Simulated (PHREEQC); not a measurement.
PHREEQC input (ion-association model, phreeqc.dat):

```
SOLUTION 1
  temp 25
  units mol/kgw
  pH 7 charge
  F 0.159
  Na 0.039
  S(6) 0.00042
  C(4) 1 CO2(g) -1
END
```

Output (species under 1e-12 mol/kgw left out):

```
Initial solution 1.

-----------------------------Solution composition------------------------------

	Elements           Molality       Moles

	C(4)              3.369e-03   3.369e-03  Equilibrium with CO2(g)
	F                 1.590e-01   1.590e-01
	Na                3.900e-02   3.900e-02
	S(6)              4.200e-04   4.200e-04

----------------------------Description of solution----------------------------

                                       pH  =   2.531      Charge balance
                                       pe  =   4.000
    Specific Conductance (µS/cm,  25°C)  = 4197
                        Density (g/cm³)  =   0.99964
                               Volume (L)  =   1.00459
                        Activity of water  =   0.997
                 Ionic strength (mol/kgw)  =   4.228e-02
                       Mass of water (kg)  =   1.000e+00
                 Total alkalinity (eq/kg)  =  -1.208e-01
                       Total CO2 (mol/kg)  =   3.369e-03
                       Temperature (°C)  =  25.00
                  Electrical balance (eq)  =   1.757e-14
 Percent error, 100*(Cat-|An|)/(Cat+|An|)  =   0.00
                               Iterations  =  11
                                  Total H  = 1.111333e+02
                                  Total O  = 5.551464e+01

----------------------------Distribution of species----------------------------

                                               Log       Log       Log    mole V
   Species          Molality    Activity  Molality  Activity     Gamma  cm³/mol

   H+              3.422e-03   2.944e-03    -2.466    -2.531    -0.065      0.00
   OH-             4.165e-12   3.426e-12   -11.380   -11.465    -0.085     -3.90
   H2O             5.551e+01   9.967e-01     1.744    -0.001     0.000     18.07
C(4)          3.369e-03
   CO2             3.368e-03   3.401e-03    -2.473    -2.468     0.004     34.43
   HCO3-           6.111e-07   5.120e-07    -6.214    -6.291    -0.077     24.94
   (CO2)2          2.102e-07   2.123e-07    -6.677    -6.673     0.004     68.87
   NaHCO3          9.164e-09   9.254e-09    -8.038    -8.034     0.004      1.80
F             1.590e-01
   HF              1.055e-01   1.065e-01    -0.977    -0.973     0.004     12.50
   F-              2.933e-02   2.412e-02    -1.533    -1.618    -0.085     -1.15
   HF2-            1.187e-02   9.860e-03    -1.926    -2.006    -0.081     22.23
   NaF             4.418e-04   4.461e-04    -3.355    -3.351     0.004      7.26
Na            3.900e-02
   Na+             3.853e-02   3.214e-02    -1.414    -1.493    -0.079     -1.23
   NaF             4.418e-04   4.461e-04    -3.355    -3.351     0.004      7.26
   NaSO4-          3.101e-05   2.598e-05    -4.508    -4.585    -0.077     15.28
   NaHCO3          9.164e-09   9.254e-09    -8.038    -8.034     0.004      1.80
S(6)          4.200e-04
   SO4-2           3.334e-04   1.613e-04    -3.477    -3.792    -0.315     15.17
   HSO4-           5.559e-05   4.618e-05    -4.255    -4.336    -0.081     40.44
   NaSO4-          3.101e-05   2.598e-05    -4.508    -4.585    -0.077     15.28

------------------------------Saturation indices-------------------------------

  Phase               SI** log IAP   log K(298 K,   1 atm)

  CO2(g)           -1.00     -2.47   -1.47  CO2	 Pressure   0.1 atm, phi 0.999
  H2(g)           -13.11    -16.21   -3.10  H2
  H2O(g)           -1.50     -0.00    1.50  H2O
  O2(g)           -57.07    -59.96   -2.89  O2

**For a gas, SI = log10(fugacity). Fugacity = pressure * phi / 1 atm.
  For ideal gases, phi = 1.
```

Precipitation was switched off in this run. Rows of some solids may be left out of the saturation table. The pe isn't typed and stays at its default of 4, so the indices of metals, sulfur and redox gases mean little. The printed conductance leaves out ions that have no diffusion coefficient in the database.
